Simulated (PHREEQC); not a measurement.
Make-up at 48 °C: 29 mmol/kgw NiSO4, 0.78 mmol/kgw ZnCl2 and 0.087 mmol/kgw NaH2PO4. Closed to the air; pH follows from the charge balance.

All values are PHREEQC results (ion-association model, wateq4f.dat), not measurements.

Give the saturation index SI = log(IAP/K) of Morenosite (NiSO4:7H2O), Zincite(c) (ZnO), Goslarite (ZnSO4:7H2O), before anything precipitates. Which could form?

Morenosite -2.11; Zincite(c) -2.59; Goslarite -4.13. All of them are undersaturated. (pH 5.58.)

H3PO4, which wateq4f.dat lacks, is added to it with the constant of phreeqc.dat. At this temperature some constants are extrapolated from 25 °C, and those without enthalpy data are left unchanged. The database has no phosphate complexes of Zn, Ni.
